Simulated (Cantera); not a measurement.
## Ignition delay

Mixture: C₂H₄ : O₂ : N₂ = 1 : 2.31 : 8.68 (molar parts), equivalence ratio 1.3, at 310000 Pa, adiabatic and at constant pressure. Ignition delay is the time to a rise of 400 K.

Cantera simulation using GRI-Mech 3.0 (53 species, 325 reactions); the numbers are that mechanism's predictions, not measurements. GRI-Mech 3.0 was tuned for natural gas; its chemistry of ethylene as a main component is partial and can be far from experiment.

```
T0 (K)  delay (ms)
------  ----------
1075          25.0
1175          1.29
1275         0.116
1375        0.0271
1475        0.0130
1575       0.00803
1675       0.00555
1775       0.00410
```

* **apparent activation energy between 1575 and 1775 K**: 78 kJ/mol
